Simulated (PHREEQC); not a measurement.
PHREEQC input (ion-association model, phreeqc.dat):

```
SOLUTION 1
  temp 25
  units mol/kgw
  pH 7 charge
  S(6) 0.33
  Na 1.469
  Cl 0.039
END
```

Output (species under 1e-10 mol/kgw left out):

```
Initial solution 1.

-----------------------------Solution composition------------------------------

	Elements           Molality       Moles

	Cl                3.900e-02   3.900e-02
	Na                1.469e+00   1.469e+00
	S(6)              3.300e-01   3.300e-01

----------------------------Description of solution----------------------------

                                       pH  =  13.642      Charge balance
                                       pe  =   4.000
    Specific Conductance (µS/cm,  25°C)  = 138613
                        Density (g/cm³)  =   1.06946
                               Volume (L)  =   1.00981
                        Activity of water  =   0.959
                 Ionic strength (mol/kgw)  =   1.465e+00
                       Mass of water (kg)  =   1.000e+00
                 Total alkalinity (eq/kg)  =   7.700e-01
                       Temperature (°C)  =  25.00
                  Electrical balance (eq)  =  -1.082e-13
 Percent error, 100*(Cat-|An|)/(Cat+|An|)  =  -0.00
                               Iterations  =  10
                                  Total H  = 1.117824e+02
                                  Total O  = 5.759622e+01

----------------------------Distribution of species----------------------------

                                               Log       Log       Log    mole V
   Species          Molality    Activity  Molality  Activity     Gamma  cm³/mol

   OH-             7.700e-01   4.250e-01    -0.114    -0.372    -0.258     -1.40
   H2O             5.551e+01   9.585e-01     1.744    -0.018     0.000     18.07
Cl            3.900e-02
   Cl-             3.900e-02   2.308e-02    -1.409    -1.637    -0.228     19.12
Na            1.469e+00
   Na+             1.302e+00   9.984e-01     0.115    -0.001    -0.115     -0.08
   NaSO4-          1.670e-01   1.063e-01    -0.777    -0.973    -0.196     25.11
S(6)          3.300e-01
   NaSO4-          1.670e-01   1.063e-01    -0.777    -0.973    -0.196     25.11
   SO4-2           1.630e-01   2.124e-02    -0.788    -1.673    -0.885     18.96

------------------------------Saturation indices-------------------------------

  Phase               SI** log IAP   log K(298 K,   1 atm)

  H2(g)           -35.33    -38.43   -3.10  H2
  H2O(g)           -1.52     -0.02    1.50  H2O
  Halite           -3.21     -1.64    1.57  NaCl
  O2(g)           -12.66    -15.55   -2.89  O2

**For a gas, SI = log10(fugacity). Fugacity = pressure * phi / 1 atm.
  For ideal gases, phi = 1.
```

No solid was allowed to form. Caution: at this ionic strength the ion-association model is outside its range; a Pitzer model would be the better tool where its parameters exist. Rows of some solids may be left out of the saturation table. The pe isn't typed and stays at its default of 4, so the indices of metals, sulfur and redox gases mean little.
